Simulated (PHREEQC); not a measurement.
## Spent oxide etchant (model solution)

Make-up at 25 °C: 0.046 mol/kgw NH4HF2, 0.0001 mol/kgw (NH4)2SiF6, 0.00015 mol/kgw H3PO4 and 4.9e-05 mol/kgw HCl. It is in equilibrium with CO2 at log p = -3.4 (atm). Otherwise closed; pH follows from the charge balance.

All values are PHREEQC results (ion-association model, phreeqc.dat), not measurements.

No solid was allowed to form.

What pH does the model give?

pH 3.10.

In which forms is F present?

F- 44 %, HF 42 %, HF2- 13 %, SiF6-2 0.6 % of the F.

Species that the database lacks are ignored. SiF6-2 is the database's only silicon fluoride.
